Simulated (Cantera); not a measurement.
Source: NASA polynomial tables (part measured, part estimated), evaluated in Cantera. Values are per mole of reaction as written; species without (g) are pure solids or liquids, kept so even where they would boil at 1 bar.

Between 300 and 1200 K, where is each reaction favourable under standard conditions?
- 3 N2O(g) + 9 Cu(OH)2 ⇌ 7 O3(g) + 6 NH3(g) + 9 Cu


- 3 N2O(g) + 9 Cu(OH)2 ⇌ 7 O3(g) + 6 NH3(g) + 9 Cu: ΔG° is 4078 kJ at 300 K and 2933 kJ at 1200 K; it stays positive (K < 1). ΔH° is 4294 kJ and ΔS° 1134 J/K at 1200 K.
